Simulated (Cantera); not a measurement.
Cantera run:

```python
import numpy as np
import cantera as ct

gas_names = [...]  # 151 gases of nasa_gas.yaml made of C, H, N, O, Si
cond_names = """
    C(gr) C6H6(L) C7H8(L) C8H18(L),n-octa H2O(s) H2O(L) Si(cr) Si(L) SiC(b) SiO2(Lqz) SiO2(hqz) SiO2(L)
    Si2N2O(s) Si3N4(a)
""".split()


# ... load() reads the species with a 1 bar reference pressure and builds the phases ...
atoms = {
    'Si': {'Si': 1},
    'NH3': {'N': 1, 'H': 3},
    'CO': {'C': 1, 'O': 1},
}
top_T = {'C(gr)': 4500, 'SiC(b)': 3050, 'Si2N2O(s)': 2100, 'Si3N4(a)': 2400}  # K; cautious upper limits of use, not melting points


# ... equilibrate(T, P, feed) seeds the gas with the atoms and calls Mixture.equilibrate('TP', solver="vcs", rtol=1e-11, max_steps=5000) ...
results = []
feed = {'Si': 1, 'NH3': 0.16, 'CO': 3.1}  # mol
T = 1775  # K
P = 23  # Pa
mix = equilibrate(T, P, feed)
results.append((T, P, feed, dict(zip(mix.species_names, mix.species_moles))))
x = sorted(zip(gas.X, gas.species_names), reverse=True)
print(f"T = {T:g} K  P = {P:g} Pa  gas = {mix.phase_moles(0):.4g} mol")
print("   x: " + "  ".join(f"{s} {v:.3e}" for v, s in x if v > 1e-05))
print("   condensed (mol): " + ("  ".join(f"{mix.phase(i).name} {mix.phase_moles(i):.4g}"
      for i in range(1, mix.n_phases) if mix.phase_moles(i) > 1e-12) or "none"))
```

Result:

```
T = 1775 K  P = 23 Pa  gas = 3.433 mol
   x: CO 7.580e-01  SiO 1.450e-01  H2 6.741e-02  N2 2.329e-02  H 4.955e-03  Si 1.246e-03  HCN 3.532e-05  Si2C 1.156e-05
   condensed (mol): SiC(b) 0.4977
```

Method: chemical equilibrium by Gibbs-energy minimisation in Cantera with the NASA 1993 tables (ideal gas, pure condensed phases).
